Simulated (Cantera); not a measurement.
Input (Python, Cantera):

```python
import numpy as np
import cantera as ct

gas = ct.Solution("gri30.yaml")
gas.TP = 300, 101325
flame = ct.CounterflowDiffusionFlame(gas, width=0.02)
flame.fuel_inlet.X, flame.fuel_inlet.T = {'C2H4': 1}, 500
flame.oxidizer_inlet.X, flame.oxidizer_inlet.T = {'O2': 0.21, 'N2': 0.79}, 525
flame.set_refine_criteria(ratio=3, slope=0.12, curve=0.24, prune=0.03)
show = ['OH', 'H', 'NO', 'CO', 'C2H2']

rows = []
print(f"{'mdot':>8s}{'a_max':>10s}{'a_mean':>10s}{'Tmax/K':>9s}" + "".join(f"{s:>11s}" for s in show) + "   (peak mole fractions)")
for i, mdot in enumerate([0.25, 0.39, 0.61, 0.95, 1.5, 2.3, 3.6]):  # kg/m2/s on the oxidiser side
    flame.oxidizer_inlet.mdot, flame.fuel_inlet.mdot = mdot, 0.97 * mdot
    flame.solve(loglevel=0, auto=(i == 0))
    if flame.T.max() < max(500, 525) + 100:
        print(f"{mdot:8.3g}  no burning solution found from the previous one")
        break
    dT = np.abs(np.gradient(flame.T, flame.grid))
    rows.append([flame.strain_rate("max"), flame.strain_rate("mean"), flame.T.max(),
                 *(flame.X[gas.species_index(s)].max() for s in show), max(dT[0], dT[-1]) / dT.max()])
    print(f"{mdot:8.3g}{rows[-1][0]:10.1f}{rows[-1][1]:10.1f}{rows[-1][2]:9.1f}" + "".join(f"{x:11.3e}" for x in rows[-1][3:-1]))
```

It prints:

```
    mdot     a_max    a_mean   Tmax/K         OH          H         NO         CO       C2H2   (peak mole fractions)
    0.25     218.3      36.4   2252.6  9.455e-03  5.482e-03  4.804e-04  1.031e-01  9.178e-02
    0.39     327.7      56.8   2229.0  9.412e-03  5.915e-03  4.471e-04  1.007e-01  9.056e-02
    0.61     495.2      88.8   2207.1  9.350e-03  6.382e-03  4.147e-04  9.861e-02  8.938e-02
    0.95     745.8     138.3   2187.0  9.278e-03  6.867e-03  3.800e-04  9.711e-02  8.877e-02
     1.5    1137.7     218.4   2159.9  9.049e-03  7.322e-03  3.332e-04  9.561e-02  8.702e-02
     2.3    1683.2     334.9   2129.0  8.684e-03  7.668e-03  2.808e-04  9.456e-02  8.463e-02
     3.6    2531.5     524.1   2091.8  8.184e-03  7.925e-03  2.215e-04  9.458e-02  8.134e-02
```

Cantera simulation using GRI-Mech 3.0 (53 species, 325 reactions); the numbers are that mechanism's predictions, not measurements. GRI-Mech 3.0 was tuned for natural gas; its chemistry of ethylene as a main component is partial and can be far from experiment. GRI-Mech 3.0 has no aromatics or soot, which form on the fuel side of real flames. The maximum strain rate includes the flame's own expansion and is several times the mean.
